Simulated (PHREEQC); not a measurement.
0.031 g of hydrous ferric oxide (600 m²/g; 0.2 weak and 0.005 strong sites per Fe, Dzombak-Morel constants, diffuse double layer) in 1 kg of water with 0.05 mol/kgw of an inert sodium salt and 0.024 mmol/kgw H3BO3, at 25 °C; the pH is set by adding NaOH or the inert anion's acid. O2 is buffered at 0.21 atm. CO2 from the air is kept out. No solid was allowed to form.

Base run: PHREEQC, ion-association model, wateq4f.dat. Each further column changes one thing. The table gives surface charge σ (C/m²).

```csv
pH,base,background salt from 0.05 to 0.005 mol/kgw,oxide from 0.031 to 0.15 g/kgw,0.00027 mol/kgw NaAsO2 added
4,0.294,0.182,0.294,[?]
4.5,0.238,[?],0.238,0.083
5,0.181,0.090,0.181,0.058
5.5,0.130,0.059,0.130,[?]
6,0.089,0.038,0.089,[?]
6.5,0.057,[?],0.058,0.017
7,0.034,0.013,0.034,0.010
7.5,0.017,0.006,0.017,0.005
8,0.003,0.001,0.003,0.001
8.5,-0.010,-0.004,-0.010,-0.003
9,-0.026,-0.009,-0.026,-0.010
9.5,-0.046,[?],-0.046,-0.022
10,-0.074,-0.030,-0.074,-0.044
```

Q: Some entries are withheld; supply them.

A: 
- 4, 0.00027 mol/kgw NaAsO2 added: 0.116
- 4.5, background salt from 0.05 to 0.005 mol/kgw: 0.131
- 5.5, 0.00027 mol/kgw NaAsO2 added: 0.040
- 6, 0.00027 mol/kgw NaAsO2 added: 0.027
- 6.5, background salt from 0.05 to 0.005 mol/kgw: 0.023
- 9.5, background salt from 0.05 to 0.005 mol/kgw: -0.018
